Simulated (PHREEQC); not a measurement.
Part of a PHREEQC output (ion-association model, phreeqc.dat) (species under 1e-09 mol/kgw left out):

```
Initial solution 1.

-----------------------------Solution composition------------------------------

	Elements           Molality       Moles

	Ca                3.247e-03   3.247e-03
	Cl                2.693e-03   2.693e-03
	Cu(2)             2.961e-05   2.961e-05
	K                 3.968e-06   3.968e-06
	Mg                2.174e-03   2.174e-03
	Mn(2)             3.772e-04   3.772e-04
	Na                1.872e-03   1.872e-03  Charge balance
	Pb                1.580e-04   1.580e-04
	S(6)              5.773e-03   5.773e-03
	Zn                2.144e-06   2.144e-06

----------------------------Description of solution----------------------------

                                       pH  =   3.560
                                       pe  =  11.200
    Specific Conductance (µS/cm,  25°C)  = 1374
                        Density (g/cm³)  =   0.99794
                               Volume (L)  =   1.00300
                        Activity of water  =   1.000
                 Ionic strength (mol/kgw)  =   2.027e-02
                       Mass of water (kg)  =   1.000e+00
                 Total alkalinity (eq/kg)  =  -3.879e-04
                       Temperature (°C)  =  25.00
                  Electrical balance (eq)  =   1.930e-17
 Percent error, 100*(Cat-|An|)/(Cat+|An|)  =   0.00
                               Iterations  =   9
                                  Total H  = 1.110128e+02
                                  Total O  = 5.552931e+01

----------------------------Distribution of species----------------------------

                                               Log       Log       Log    mole V
   Species          Molality    Activity  Molality  Activity     Gamma  cm³/mol

   H+              3.098e-04   2.754e-04    -3.509    -3.560    -0.051      0.00
   H2O             5.551e+01   9.997e-01     1.744    -0.000     0.000     18.07
Ca            3.247e-03
   Ca+2            2.579e-03   1.511e-03    -2.589    -2.821    -0.232    -17.81
   CaSO4           6.665e-04   6.696e-04    -3.176    -3.174     0.002      7.50
   CaHSO4+         1.393e-06   1.212e-06    -5.856    -5.916    -0.060     (0)
Cl            2.693e-03
   Cl-             2.686e-03   2.330e-03    -2.571    -2.633    -0.062     18.18
   PbCl+           5.138e-06   4.470e-06    -5.289    -5.350    -0.060      8.03
   MnCl+           1.918e-06   1.675e-06    -5.717    -5.776    -0.059     -3.01
   CuCl+           9.722e-08   8.445e-08    -7.012    -7.073    -0.061      0.74
   PbCl2           1.643e-08   1.651e-08    -7.784    -7.782     0.002     34.97
   ZnCl+           6.647e-09   5.774e-09    -8.177    -8.239    -0.061    -13.89
   MnCl2           1.696e-09   1.704e-09    -8.771    -8.769     0.002     85.89
Cu(2)         2.961e-05
   Cu+2            2.270e-05   1.346e-05    -4.644    -4.871    -0.227    -26.30
   CuSO4           6.817e-06   6.849e-06    -5.166    -5.164     0.002     13.09
   CuCl+           9.722e-08   8.445e-08    -7.012    -7.073    -0.061      0.74
K             3.968e-06
   K+              3.900e-06   3.381e-06    -5.409    -5.471    -0.062      9.10
   KSO4-           6.763e-08   5.918e-08    -7.170    -7.228    -0.058     34.21
Mg            2.174e-03
   Mg+2            1.617e-03   9.586e-04    -2.791    -3.018    -0.227    -21.50
   MgSO4           5.573e-04   5.599e-04    -3.254    -3.252     0.002      5.84
Mn(2)         3.772e-04
   Mn+2            2.974e-04   1.764e-04    -3.527    -3.753    -0.227    -19.39
   MnSO4           7.781e-05   7.817e-05    -4.109    -4.107     0.002     22.54
   MnCl+           1.918e-06   1.675e-06    -5.717    -5.776    -0.059     -3.01
   MnCl2           1.696e-09   1.704e-09    -8.771    -8.769     0.002     85.89
Na            1.872e-03
   Na+             1.849e-03   1.613e-03    -2.733    -2.792    -0.059     -1.32
   NaSO4-          2.302e-05   2.014e-05    -4.638    -4.696    -0.058     14.70
Pb            1.580e-04
   Pb+2            8.409e-05   4.818e-05    -4.075    -4.317    -0.242    -15.21
   PbSO4           6.719e-05   6.751e-05    -4.173    -4.171     0.002     (0)
   PbCl+           5.138e-06   4.470e-06    -5.289    -5.350    -0.060      8.03
   Pb(SO4)2-2      1.540e-06   8.827e-07    -5.812    -6.054    -0.242     (0)
   PbCl2           1.643e-08   1.651e-08    -7.784    -7.782     0.002     34.97
   PbOH+           3.920e-09   3.410e-09    -8.407    -8.467    -0.060     (0)
S(6)          5.773e-03
   SO4-2           4.292e-03   2.492e-03    -2.367    -2.604    -0.236     14.93
   CaSO4           6.665e-04   6.696e-04    -3.176    -3.174     0.002      7.50
   MgSO4           5.573e-04   5.599e-04    -3.254    -3.252     0.002      5.84
   MnSO4           7.781e-05   7.817e-05    -4.109    -4.107     0.002     22.54
   HSO4-           7.668e-05   6.672e-05    -4.115    -4.176    -0.060     40.38
   PbSO4           6.719e-05   6.751e-05    -4.173    -4.171     0.002     (0)
   NaSO4-          2.302e-05   2.014e-05    -4.638    -4.696    -0.058     14.70
   CuSO4           6.817e-06   6.849e-06    -5.166    -5.164     0.002     13.09
   Pb(SO4)2-2      1.540e-06   8.827e-07    -5.812    -6.054    -0.242     (0)
   CaHSO4+         1.393e-06   1.212e-06    -5.856    -5.916    -0.060     (0)
   ZnSO4           5.352e-07   5.377e-07    -6.272    -6.269     0.002     21.71
   KSO4-           6.763e-08   5.918e-08    -7.170    -7.228    -0.058     34.21
   Zn(SO4)2-2      1.900e-08   1.089e-08    -7.721    -7.963    -0.242    -12.57
Zn            2.144e-06
   Zn+2            1.583e-06   9.206e-07    -5.801    -6.036    -0.235    -25.04
   ZnSO4           5.352e-07   5.377e-07    -6.272    -6.269     0.002     21.71
   Zn(SO4)2-2      1.900e-08   1.089e-08    -7.721    -7.963    -0.242    -12.57
   ZnCl+           6.647e-09   5.774e-09    -8.177    -8.239    -0.061    -13.89

------------------------------Saturation indices-------------------------------

  Phase               SI** log IAP   log K(298 K,   1 atm)

  Anglesite         0.87     -6.92   -7.79  PbSO4
  Gypsum           -0.84     -5.42   -4.58  CaSO4:2H2O
  H2(g)           -29.57    -32.67   -3.10  H2
  H2O(g)           -1.50     -0.00    1.50  H2O
  Halite           -6.99     -5.42    1.57  NaCl
  Hausmannite     -21.41     39.62   61.03  Mn3O4
  Manganite        -7.21     18.13   25.34  MnOOH
  O2(g)           -24.15    -27.04   -2.89  O2
  Pb(OH)2          -5.35      2.80    8.15  Pb(OH)2
  Pyrochroite     -11.83      3.37   15.20  Mn(OH)2
  Pyrolusite       -8.49     32.89   41.38  MnO2:H2O
  Sylvite          -9.00     -8.10    0.90  KCl
  Zn(OH)2(e)      -10.42      1.08   11.50  Zn(OH)2

**For a gas, SI = log10(fugacity). Fugacity = pressure * phi / 1 atm.
  For ideal gases, phi = 1.
```

Task: What share of the Ca does its main species hold, and what mean charge does dissolved Ca carry?

Result: Ca+2 holds 79 % of the Ca; over all its species the charge per Ca is 1.59.

No solid was allowed to form. Examples of supersaturated solids here: Anglesite. Others may be too. Rows of some solids may be left out of the saturation table.
